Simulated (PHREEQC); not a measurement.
Part of a PHREEQC output (ion-association model, wateq4f.dat) (species under 1e-09 mol/kgw left out):

```
Initial solution 1.

-----------------------------Solution composition------------------------------

	Elements           Molality       Moles

	Ag                1.700e-03   1.700e-03
	Cl                3.000e-04   3.000e-04
	N(5)              1.700e-03   1.700e-03
	Na                3.000e-04   3.000e-04

----------------------------Description of solution----------------------------

                                       pH  =   6.972      Charge balance
                                       pe  =   4.000
                        Activity of water  =   1.000
                 Ionic strength (mol/kgw)  =   1.785e-03
                       Mass of water (kg)  =   1.000e+00
                 Total alkalinity (eq/kg)  =   1.436e-19
                       Temperature (°C)  =  25.00
                  Electrical balance (eq)  =   1.159e-15
 Percent error, 100*(Cat-|An|)/(Cat+|An|)  =   0.00
                               Iterations  =   4
                                  Total H  = 1.110124e+02
                                  Total O  = 5.551132e+01

----------------------------Distribution of species----------------------------

                                               Log       Log       Log    mole V
   Species          Molality    Activity  Molality  Activity     Gamma  cm³/mol

   H+              1.116e-07   1.068e-07    -6.952    -6.972    -0.019      0.00
   OH-             9.831e-08   9.376e-08    -7.007    -7.028    -0.021     (0)
   H2O             5.551e+01   9.999e-01     1.744    -0.000     0.000     18.07
Ag            1.700e-03
   Ag+             1.485e-03   1.417e-03    -2.828    -2.849    -0.020     (0)
   AgCl            2.121e-04   2.122e-04    -3.673    -3.673     0.000     (0)
   AgCl2-          1.789e-06   1.707e-06    -5.747    -5.768    -0.020     (0)
   AgNO3           1.176e-06   1.177e-06    -5.929    -5.929     0.000     (0)
   AgOH            1.326e-08   1.327e-08    -7.877    -7.877     0.000     (0)
Cl            3.000e-04
   AgCl            2.121e-04   2.122e-04    -3.673    -3.673     0.000     (0)
   Cl-             8.432e-05   8.043e-05    -4.074    -4.095    -0.021     (0)
   AgCl2-          1.789e-06   1.707e-06    -5.747    -5.768    -0.020     (0)
N(5)          1.700e-03
   NO3-            1.699e-03   1.620e-03    -2.770    -2.791    -0.021     (0)
   AgNO3           1.176e-06   1.177e-06    -5.929    -5.929     0.000     (0)
Na            3.000e-04
   Na+             3.000e-04   2.863e-04    -3.523    -3.543    -0.020     (0)

------------------------------Saturation indices-------------------------------

  Phase               SI** log IAP   log K(298 K,   1 atm)

  Ag2O             -4.33      8.25   12.58  Ag2O
  AgMetal           6.66     -6.85  -13.51  Ag
  Cerargyrite       2.81     -6.94   -9.75  AgCl
  H2(g)           -21.94    -25.09   -3.15  H2
  H2O(g)           -1.51     -0.00    1.51  H2O
  Halite           -9.22     -7.64    1.58  NaCl
  O2(g)           -39.30    -42.19   -2.89  O2

**For a gas, SI = log10(fugacity). Fugacity = pressure * phi / 1 atm.
  For ideal gases, phi = 1.
```

What share of the Cl does its main species hold, and what mean charge does dissolved Cl carry?

AgCl holds 71 % of the Cl; over all its species the charge per Cl is -0.29.

Precipitation was switched off in this run. The solution is supersaturated, for example in Cerargyrite, so a real one may precipitate; this is no full list. Rows of some solids may be left out of the saturation table. The pe isn't typed and stays at its default of 4, so the indices of metals, sulfur and redox gases mean little.
